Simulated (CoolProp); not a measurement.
A simple Rankine cycle with diethyl ether: condensing at 322.15 K, boiler at 0.571 MPa, turbine inlet 382.3 K, turbine efficiency 0.75, pump efficiency 0.6, no recuperator. Each further row changes one setting.

Computed with CoolProp (reference Helmholtz-energy equation of state, Thol 2014).

| case | thermal efficiency (%) | net work (kJ/kg) | heat in (kJ/kg) | turbine exit temperature (K) | volume ratio over the turbine |
|---|---|---|---|---|---|
| as stated | ___ | 34.2 | 443 | 356.4 | ___ |
| turbine inlet 402.3 K | 7.6 | ___ | 485 | 377.1 | 3.47 |
| condensing temperature 314.15 K | ___ | ___ | ___ | ___ | 4.54 |
| boiler pressure 0.4 MPa | 5.6 | 25.4 | 450 | 364.7 | 2.42 |
| turbine efficiency 0.65 | 6.7 | 29.5 | 443 | 358.9 | ___ |

Q: Fill in the missing entries.

A: 
- as stated, thermal efficiency (%): 7.7
- as stated, volume ratio over the turbine: 3.51
- turbine inlet 402.3 K, net work (kJ/kg): 36.8
- condensing temperature 314.15 K, thermal efficiency (%): 9.0
- condensing temperature 314.15 K, net work (kJ/kg): 41.5
- condensing temperature 314.15 K, heat in (kJ/kg): 462
- condensing temperature 314.15 K, turbine exit temperature (K): 351.6
- turbine efficiency 0.65, volume ratio over the turbine: 3.54
